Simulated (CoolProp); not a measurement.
A single-stage vapour-compression cycle with the fluid: evaporating at 255.15 K (dew point), condensing at 314.15 K (bubble point), superheat 0 K, subcooling 8 K, compressor efficiency 0.75, no pressure losses. The same conditions are run with several fluids, on thermodynamics alone (safety and materials aside).

Values from CoolProp's reference Helmholtz-energy equation of state of each fluid (R123: Younglove 1994; R1123: Akasaka 2020; n-pentane: Thol 2019; trans-2-butene: Lemmon 2005; chloromethane (R40): Thol 2014; R407C: Lemmon 2003). Blends and air are pseudo-pure fits.

| fluid | cooling COP | pressure ratio | discharge temperature (K) | refrigerating effect (kJ/kg) | volumetric capacity (kJ/m³) |
|---|---|---|---|---|---|
| R123 | 2.76 | 11.9 | 333.8 | ? | 134 |
| R1123 | 2.23 | 5.03 | 340.1 | 112 | 3050 |
| n-pentane | 2.72 | 11.9 | 322.2 | ? | 97.7 |
| trans-2-butene | 2.74 | 8.14 | 334.1 | 307 | 386 |
| chloromethane (R40) | 2.71 | ? | 408.1 | 340 | 1100 |
| R407C | 2.24 | 7.68 | 353.7 | 151 | 1540 |

Problem. Some entries are withheld; supply them.

Solution. 
- R123, refrigerating effect (kJ/kg): 137
- n-pentane, refrigerating effect (kJ/kg): 283
- chloromethane (R40), pressure ratio: 6.87
